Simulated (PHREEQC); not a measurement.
PHREEQC input (ion-association model, phreeqc.dat):

```
SOLUTION 1
  temp 45
  pressure 10
  units mmol/kgw
  pH 7 charge
  K 26
  C(4) 0.071
END
```

Output (species under 1e-08 mol/kgw left out):

```
Initial solution 1.

-----------------------------Solution composition------------------------------

	Elements           Molality       Moles

	C(4)              7.100e-05   7.100e-05
	K                 2.600e-02   2.600e-02

----------------------------Description of solution----------------------------

                                       pH  =  11.732      Charge balance
                                       pe  =   4.000
    Specific Conductance (µS/cm,  45°C)  = 9417
                        Density (g/cm³)  =   0.99189
                               Volume (L)  =   1.00965
                        Activity of water  =   0.999
                 Ionic strength (mol/kgw)  =   2.607e-02
                       Mass of water (kg)  =   1.000e+00
                 Total alkalinity (eq/kg)  =   2.600e-02
                       Total CO2 (mol/kg)  =   7.100e-05
                       Temperature (°C)  =  45.00
                           Pressure (atm)  = 10.00
                  Electrical balance (eq)  =  -9.846e-13
 Percent error, 100*(Cat-|An|)/(Cat+|An|)  =  -0.00
                               Iterations  =  11
                                  Total H  = 1.110383e+02
                                  Total O  = 5.553229e+01

----------------------------Distribution of species----------------------------

                                               Log       Log       Log    mole V
   Species          Molality    Activity  Molality  Activity     Gamma  cm³/mol

   OH-             2.586e-02   2.191e-02    -1.587    -1.659    -0.072     -3.60
   H2O             5.551e+01   9.991e-01     1.744    -0.000     0.000     18.19
C(4)          7.100e-05
   CO3-2           6.973e-05   3.788e-05    -4.157    -4.422    -0.265     -4.37
   HCO3-           1.270e-06   1.091e-06    -5.896    -5.962    -0.066     25.81
K             2.600e-02
   K+              2.600e-02   2.205e-02    -1.585    -1.657    -0.072      9.65

------------------------------Saturation indices-------------------------------

  Phase               SI** log IAP   log K(318 K,  10 atm)

  CO2(g)           -9.73    -11.41   -1.67  CO2
  H2(g)           -31.56    -34.70   -3.14  H2
  H2O(g)           -1.02     -0.00    1.02  H2O
  O2(g)           -13.93    -16.94   -3.01  O2

**For a gas, SI = log10(fugacity). Fugacity = pressure * phi / 1 atm.
  For ideal gases, phi = 1.
```

This is a speciation only: nothing precipitates in the calculation. Complexes and solids missing from the database can't appear. Constants without temperature data keep their 25 °C values here. Rows of some solids may be left out of the saturation table. The pe isn't typed and stays at its default of 4, so the indices of metals, sulfur and redox gases mean little. Solids whose constants lack an enthalpy keep their 25 °C log K in the table.
